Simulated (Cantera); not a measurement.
An isothermal, constant-pressure homogeneous reactor starts with C2H4 : O2 : N2 = 0.017 : 0.0025 : 1 (molar parts), at 1100 K and 1.00 atm.

Detailed kinetics in Cantera: GRI-Mech 3.0 (53 species, 325 reactions). GRI-Mech 3.0 was tuned for natural gas; its chemistry of ethylene as a main component is partial and can be far from experiment. GRI-Mech 3.0 stops at C3 and has no aromatics, soot or wall deposition, so with more carbon than oxygen in the feed, carbon stays in small species such as C2H2 where larger ones or solid carbon would form.

Task: Predict: x(C2H4) at 30.0 s; x(CO) at 30.0 s.

Result: 
| Property | Value |
|---|---|
| x(C2H4) at 30.0 s | 0.00581 (gas-phase equilibrium 0.000964) |
| x(CO) at 30.0 s | 0.00388 (gas-phase equilibrium 0.00485) |
